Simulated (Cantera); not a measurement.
Cantera with NASA thermochemical tables; ideal gases at 1 bar, condensed phases pure. Values are per mole of reaction as written; species without (g) are pure solids or liquids, kept so even where they would boil at 1 bar.

Task: Between 300 and 823 K, where is each reaction favourable under standard conditions?
- 2 OH(g) + 2 CH3OH(g) + Cu2O = 2 Cu(OH)2 + C2H5OH(g)
- 4 O(g) + 2 Cu + C2H6(g) = 2 Cu(OH)2 + C2H2(g)

Result: 
- 2 OH(g) + 2 CH3OH(g) + Cu2O = 2 Cu(OH)2 + C2H5OH(g): ΔG° is -509 kJ at 300 K and -294 kJ at 823 K; it stays negative (K > 1). ΔH° is -613 kJ and ΔS° -387 J/K at 823 K.
- 4 O(g) + 2 Cu + C2H6(g) = 2 Cu(OH)2 + C2H2(g): ΔG° is -1429 kJ at 300 K and -1170 kJ at 823 K; it stays negative (K > 1). ΔH° is -1561 kJ and ΔS° -474 J/K at 823 K.
